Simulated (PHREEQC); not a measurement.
PHREEQC input (ion-association model, wateq4f.dat):

```
SOLUTION 1
  temp 75
  units mmol/kgw
  pH 7 charge
  S(6) 36.9
  Cl 7
  Li 7
  Mg 1.9
END
```

Output (species under 1e-10 mol/kgw left out):

```
Initial solution 1.

-----------------------------Solution composition------------------------------

	Elements           Molality       Moles

	Cl                7.000e-03   7.000e-03
	Li                7.000e-03   7.000e-03
	Mg                1.900e-03   1.900e-03
	S(6)              3.690e-02   3.690e-02

----------------------------Description of solution----------------------------

                                       pH  =   1.484      Charge balance
                                       pe  =   4.000
                        Activity of water  =   0.998
                 Ionic strength (mol/kgw)  =   5.474e-02
                       Mass of water (kg)  =   1.000e+00
                 Total alkalinity (eq/kg)  =  -7.000e-02
                       Temperature (°C)  =  75.00
                  Electrical balance (eq)  =   1.196e-12
 Percent error, 100*(Cat-|An|)/(Cat+|An|)  =   0.00
                               Iterations  =   9
                                  Total H  = 1.110824e+02
                                  Total O  = 5.565382e+01

----------------------------Distribution of species----------------------------

                                               Log       Log       Log    mole V
   Species          Molality    Activity  Molality  Activity     Gamma  cm³/mol

   H+              3.916e-02   3.278e-02    -1.407    -1.484    -0.077      0.00
   H2O             5.551e+01   9.985e-01     1.744    -0.001     0.000     18.48
Cl            7.000e-03
   Cl-             7.000e-03   5.526e-03    -2.155    -2.258    -0.103     (0)
Li            7.000e-03
   Li+             6.933e-03   5.640e-03    -2.159    -2.249    -0.090     (0)
   LiSO4-          6.660e-05   5.355e-05    -4.177    -4.271    -0.095     (0)
Mg            1.900e-03
   Mg+2            1.140e-03   5.007e-04    -2.943    -3.300    -0.357     (0)
   MgSO4           7.595e-04   7.692e-04    -3.119    -3.114     0.005     (0)
S(6)          3.690e-02
   HSO4-           3.084e-02   2.464e-02    -1.511    -1.608    -0.097     (0)
   SO4-2           5.230e-03   2.175e-03    -2.282    -2.663    -0.381     (0)
   MgSO4           7.595e-04   7.692e-04    -3.119    -3.114     0.005     (0)
   LiSO4-          6.660e-05   5.355e-05    -4.177    -4.271    -0.095     (0)

------------------------------Saturation indices-------------------------------

  Phase               SI** log IAP   log K(348 K,   1 atm)

  Brucite         -14.32     -0.33   13.99  Mg(OH)2
  Epsomite         -4.12     -5.97   -1.84  MgSO4:7H2O
  H2(g)           -10.97    -14.30   -3.34  H2
  H2O(g)           -0.40     -0.00    0.40  H2O
  O2(g)           -46.86    -49.95   -3.10  O2

**For a gas, SI = log10(fugacity). Fugacity = pressure * phi / 1 atm.
  For ideal gases, phi = 1.
```

This is a speciation only: nothing precipitates in the calculation. Away from 25 °C the constants follow the database's enthalpies or fits; those with neither stay at their 25 °C values. Rows of some solids may be left out of the saturation table. The pe isn't typed and stays at its default of 4, so the indices of metals, sulfur and redox gases mean little. Solids whose constants lack an enthalpy keep their 25 °C log K in the table.
